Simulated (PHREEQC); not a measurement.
A solution holds 0.00023 mol/kgw Sr(OH)2, 0.00015 mol/kgw CuSO4 and 0.21 mol/kgw MgBr2, at 60 °C. Closed to the air; pH follows from the charge balance.

Equilibrium calculation in PHREEQC: ion-association model, wateq4f.dat.

| quantity | before | after |
|---|---|---|
| pH | 7.68 | 9.01 |
| ionic strength (mol/kgw) | 0.630 | 0.630 |
| Cu2(OH)2+2 (mol/kgw) | 3.00e-5 | 2.31e-7 |
| SO4-2 (mol/kgw) | 2.85e-5 | 3.97e-5 |
| Cu+2 (mol/kgw) | 9.10e-6 | 3.71e-8 |
| CuOH+ (mol/kgw) | 1.50e-6 | 1.32e-7 |
| SI of Cu(OH)2 (Cu(OH)2) | +2.18 | +2.45 |

Name the change that produced these shifts.
A. temperature from 60 to 25 °C
B. MgBr2 from 0.21 to 0.315 mol/kgw
C. Sr(OH)2 from 0.00023 to 0.000345 mol/kgw
D. MgBr2 left out
E. MgBr2 replaced by BaBr2 at the same molality

E, MgBr2 replaced by BaBr2 at the same molality

Precipitation was switched off in this run. Some of these states are supersaturated (in Cu(OH)2, Tenorite (slow to form), Barite, for instance). Away from 25 °C the constants follow the database's enthalpies or fits; those with neither stay at their 25 °C values. The database's constant for dissolved Cu(OH)2 is higher than later reviews accept.
